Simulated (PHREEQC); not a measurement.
PHREEQC input (ion-association model, wateq4f.dat):

```
SOLUTION_SPECIES
  PO4-3 + 3H+ = H3PO4  # constants of phreeqc.dat
    -log_k 21.721
    -delta_h -10.1 kJ
SOLUTION 1
  temp 25
  units mmol/kgw
  pH 7 charge
  S(6) 1
  N(-3) 2
  P 2.4
END
```

Output:

```
Initial solution 1.

-----------------------------Solution composition------------------------------

	Elements           Molality       Moles

	N(-3)             2.000e-03   2.000e-03
	P                 2.400e-03   2.400e-03
	S(6)              1.000e-03   1.000e-03

----------------------------Description of solution----------------------------

                                       pH  =   2.767      Charge balance
                                       pe  =   4.000
                        Activity of water  =   1.000
                 Ionic strength (mol/kgw)  =   4.679e-03
                       Mass of water (kg)  =   1.000e+00
                 Total alkalinity (eq/kg)  =  -2.400e-03
                       Temperature (°C)  =  25.00
                  Electrical balance (eq)  =  -3.922e-14
 Percent error, 100*(Cat-|An|)/(Cat+|An|)  =  -0.00
                               Iterations  =   8
                                  Total H  = 1.110276e+02
                                  Total O  = 5.551982e+01

----------------------------Distribution of species----------------------------

                                               Log       Log       Log    mole V
   Species          Molality    Activity  Molality  Activity     Gamma  cm³/mol

   H+              1.829e-03   1.710e-03    -2.738    -2.767    -0.029      0.00
   OH-             6.305e-12   5.852e-12   -11.200   -11.233    -0.032     (0)
   H2O             5.551e+01   9.999e-01     1.744    -0.000     0.000     18.07
H(0)          4.138e-17
   H2              2.069e-17   2.071e-17   -16.684   -16.684     0.000     (0)
N(-3)         2.000e-03
   NH4+            1.983e-03   1.843e-03    -2.703    -2.735    -0.032     (0)
   NH4SO4-         1.657e-05   1.542e-05    -4.781    -4.812    -0.031     (0)
   NH3             6.140e-10   6.140e-10    -9.212    -9.212     0.000     (0)
O(0)          0.000e+00
   O2              0.000e+00   0.000e+00   -59.013   -59.012     0.000     (0)
P             2.400e-03
   H2PO4-          1.945e-03   1.810e-03    -2.711    -2.742    -0.031     (0)
   H3PO4           4.553e-04   4.558e-04    -3.342    -3.341     0.000     (0)
   HPO4-2          8.772e-08   6.571e-08    -7.057    -7.182    -0.125     (0)
   PO4-3           3.317e-17   1.732e-17   -16.479   -16.761    -0.282     (0)
S(6)          1.000e-03
   SO4-2           8.673e-04   6.494e-04    -3.062    -3.187    -0.126     (0)
   HSO4-           1.162e-04   1.080e-04    -3.935    -3.967    -0.032     (0)
   NH4SO4-         1.657e-05   1.542e-05    -4.781    -4.812    -0.031     (0)

------------------------------Saturation indices-------------------------------

  Phase               SI** log IAP   log K(298 K,   1 atm)

  H2(g)           -13.53    -16.68   -3.15  H2
  H2O(g)           -1.51     -0.00    1.51  H2O
  NH3(g)          -10.98     -9.21    1.77  NH3
  O2(g)           -56.12    -59.01   -2.89  O2

**For a gas, SI = log10(fugacity). Fugacity = pressure * phi / 1 atm.
  For ideal gases, phi = 1.
```

No solid was allowed to form. H3PO4, which wateq4f.dat lacks, is added to it with the constant of phreeqc.dat. Rows of some solids may be left out of the saturation table. The pe isn't typed and stays at its default of 4, so the indices of metals, sulfur and redox gases mean little.
